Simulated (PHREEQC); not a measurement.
PHREEQC input (ion-association model, wateq4f.dat):

```
SOLUTION 1
  temp 64
  units mmol/kgw
  pH 7 charge
  S(6) 13
  Rb 26
  C(4) 0.41
  Na 0.41
END
```

Output (species under 1e-10 mol/kgw left out):

```
Initial solution 1.

-----------------------------Solution composition------------------------------

	Elements           Molality       Moles

	C(4)              4.100e-04   4.100e-04
	Na                4.100e-04   4.100e-04
	Rb                2.600e-02   2.600e-02
	S(6)              1.300e-02   1.300e-02

----------------------------Description of solution----------------------------

                                       pH  =   7.765      Charge balance
                                       pe  =   4.000
                        Activity of water  =   0.999
                 Ionic strength (mol/kgw)  =   3.938e-02
                       Mass of water (kg)  =   1.000e+00
                 Total alkalinity (eq/kg)  =   4.100e-04
                       Total CO2 (mol/kg)  =   4.100e-04
                       Temperature (°C)  =  64.00
                  Electrical balance (eq)  =   3.469e-18
 Percent error, 100*(Cat-|An|)/(Cat+|An|)  =   0.00
                               Iterations  =   5
                                  Total H  = 1.110128e+02
                                  Total O  = 5.555944e+01

----------------------------Distribution of species----------------------------

                                               Log       Log       Log    mole V
   Species          Molality    Activity  Molality  Activity     Gamma  cm³/mol

   OH-             8.152e-06   6.647e-06    -5.089    -5.177    -0.089     (0)
   H+              2.013e-08   1.720e-08    -7.696    -7.765    -0.068      0.00
   H2O             5.551e+01   9.993e-01     1.744    -0.000     0.000     18.36
C(4)          4.100e-04
   HCO3-           3.959e-04   3.290e-04    -3.402    -3.483    -0.080     (0)
   CO2             1.109e-05   1.119e-05    -4.955    -4.951     0.004     (0)
   CO3-2           2.934e-06   1.399e-06    -5.533    -5.854    -0.322     (0)
   NaHCO3          5.976e-08   6.031e-08    -7.224    -7.220     0.004     (0)
   NaCO3-          5.821e-08   4.837e-08    -7.235    -7.315    -0.080     (0)
Na            4.100e-04
   Na+             3.950e-04   3.260e-04    -3.403    -3.487    -0.083     (0)
   NaSO4-          1.487e-05   1.236e-05    -4.828    -4.908    -0.080     (0)
   NaHCO3          5.976e-08   6.031e-08    -7.224    -7.220     0.004     (0)
   NaCO3-          5.821e-08   4.837e-08    -7.235    -7.315    -0.080     (0)
Rb            2.600e-02
   Rb+             2.600e-02   2.139e-02    -1.585    -1.670    -0.085     (0)
S(6)          1.300e-02
   SO4-2           1.299e-02   6.079e-03    -1.887    -2.216    -0.330     (0)
   NaSO4-          1.487e-05   1.236e-05    -4.828    -4.908    -0.080     (0)
   HSO4-           3.235e-08   2.665e-08    -7.490    -7.574    -0.084     (0)

------------------------------Saturation indices-------------------------------

  Phase               SI** log IAP   log K(337 K,   1 atm)

  CO2(g)           -3.14     -4.95   -1.81  CO2
  H2(g)           -23.53    -26.83   -3.30  H2
  H2O(g)           -0.62     -0.00    0.62  H2O
  Mirabilite       -9.69     -9.19    0.50  Na2SO4:10H2O
  Nahcolite        -6.74     -6.97   -0.23  NaHCO3
  Natron          -12.85    -12.83    0.02  Na2CO3:10H2O
  O2(g)           -24.52    -27.59   -3.08  O2
  Thenardite       -8.96     -9.19   -0.23  Na2SO4
  Thermonatrite   -12.72    -12.83   -0.11  Na2CO3:H2O
  Trona           -17.48    -19.80   -2.32  NaHCO3:Na2CO3:2H2O

**For a gas, SI = log10(fugacity). Fugacity = pressure * phi / 1 atm.
  For ideal gases, phi = 1.
```

No solid was allowed to form. Constants without temperature data keep their 25 °C values here. Rows of some solids may be left out of the saturation table. The pe isn't typed and stays at its default of 4, so the indices of metals, sulfur and redox gases mean little. Solids whose constants lack an enthalpy keep their 25 °C log K in the table.
